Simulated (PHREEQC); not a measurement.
Part of a PHREEQC output (ion-association model, wateq4f.dat) (species under 1e-09 mol/kgw left out):

```
Initial solution 1.

-----------------------------Solution composition------------------------------

	Elements           Molality       Moles

	C(4)              3.811e-02   3.811e-02  Equilibrium with CO2(g)
	Cl                1.100e-01   1.100e-01
	Na                2.280e-04   2.280e-04
	Ni                5.500e-02   5.500e-02
	S(6)              1.140e-04   1.140e-04

----------------------------Description of solution----------------------------

                                       pH  =   3.622      Charge balance
                                       pe  =   4.000
                        Activity of water  =   0.997
                 Ionic strength (mol/kgw)  =   1.541e-01
                       Mass of water (kg)  =   1.000e+00
                 Total alkalinity (eq/kg)  =   8.987e-15
                       Total CO2 (mol/kg)  =   3.811e-02
                       Temperature (°C)  =  20.00
                  Electrical balance (eq)  =   1.134e-13
 Percent error, 100*(Cat-|An|)/(Cat+|An|)  =   0.00
                               Iterations  =   9
                                  Total H  = 1.110130e+02
                                  Total O  = 5.558320e+01

----------------------------Distribution of species----------------------------

                                               Log       Log       Log    mole V
   Species          Molality    Activity  Molality  Activity     Gamma  cm³/mol

   H+              2.954e-04   2.390e-04    -3.530    -3.622    -0.092      0.00
   H2O             5.551e+01   9.966e-01     1.744    -0.001     0.000     18.05
C(4)          3.811e-02
   CO2             3.782e-02   3.919e-02    -1.422    -1.407     0.015     (0)
   NiHCO3+         2.043e-04   1.552e-04    -3.690    -3.809    -0.119     (0)
   HCO3-           8.882e-05   6.782e-05    -4.051    -4.169    -0.117     (0)
   NiCO3           1.418e-06   1.469e-06    -5.848    -5.833     0.015     (0)
   NaHCO3          6.373e-09   6.603e-09    -8.196    -8.180     0.015     (0)
Cl            1.100e-01
   Cl-             1.041e-01   7.637e-02    -0.982    -1.117    -0.135     (0)
   NiCl+           4.185e-03   3.181e-03    -2.378    -2.497    -0.119     (0)
   NiCl2           8.513e-04   8.820e-04    -3.070    -3.055     0.015     (0)
Na            2.280e-04
   Na+             2.280e-04   1.731e-04    -3.642    -3.762    -0.120     (0)
   NaSO4-          2.056e-08   1.570e-08    -7.687    -7.804    -0.117     (0)
   NaHCO3          6.373e-09   6.603e-09    -8.196    -8.180     0.015     (0)
Ni            5.500e-02
   Ni+2            4.970e-02   1.658e-02    -1.304    -1.780    -0.477     (0)
   NiCl+           4.185e-03   3.181e-03    -2.378    -2.497    -0.119     (0)
   NiCl2           8.513e-04   8.820e-04    -3.070    -3.055     0.015     (0)
   NiHCO3+         2.043e-04   1.552e-04    -3.690    -3.809    -0.119     (0)
   NiSO4           5.580e-05   5.782e-05    -4.253    -4.238     0.015     (0)
   NiCO3           1.418e-06   1.469e-06    -5.848    -5.833     0.015     (0)
   NiOH+           8.783e-09   6.675e-09    -8.056    -8.176    -0.119     (0)
S(6)          1.140e-04
   SO4-2           5.766e-05   1.868e-05    -4.239    -4.729    -0.489     (0)
   NiSO4           5.580e-05   5.782e-05    -4.253    -4.238     0.015     (0)
   HSO4-           5.211e-07   3.901e-07    -6.283    -6.409    -0.126     (0)
   NaSO4-          2.056e-08   1.570e-08    -7.687    -7.804    -0.117     (0)

------------------------------Saturation indices-------------------------------

  Phase               SI** log IAP   log K(293 K,   1 atm)

  Bunsenite        -7.29      5.46   12.75  NiO
  CO2(g)            0.00     -1.41   -1.41  CO2
  H2(g)           -15.24    -18.37   -3.13  H2
  H2O(g)           -1.64     -0.00    1.64  H2O
  Halite           -6.45     -4.88    1.57  NaCl
  Mirabilite      -10.92    -12.27   -1.35  Na2SO4:10H2O
  Morenosite       -4.12     -6.52   -2.40  NiSO4:7H2O
  Nahcolite        -7.34     -7.93   -0.59  NaHCO3
  Natron          -16.95    -18.46   -1.51  Na2CO3:10H2O
  Ni(OH)2          -4.96      5.46   10.42  Ni(OH)2
  Ni4(OH)6SO4     -22.13      9.87   32.00  Ni4(OH)6SO4
  O2(g)           -54.43    -57.28   -2.85  O2
  Retgersite       -4.46     -6.52   -2.05  NiSO4:6H2O
  Thenardite      -12.08    -12.25   -0.17  Na2SO4
  Thermonatrite   -18.61    -18.45    0.16  Na2CO3:H2O
  Trona           -25.81    -26.38   -0.57  NaHCO3:Na2CO3:2H2O

**For a gas, SI = log10(fugacity). Fugacity = pressure * phi / 1 atm.
  For ideal gases, phi = 1.
```

Task: What share of the S does its main species hold, and what mean charge does dissolved S carry?

Result: SO4-2 holds 51 % of the S; over all its species the charge per S is -1.02.

This is a speciation only: nothing precipitates in the calculation. Rows of some solids may be left out of the saturation table. The pe isn't typed and stays at its default of 4, so the indices of metals, sulfur and redox gases mean little.
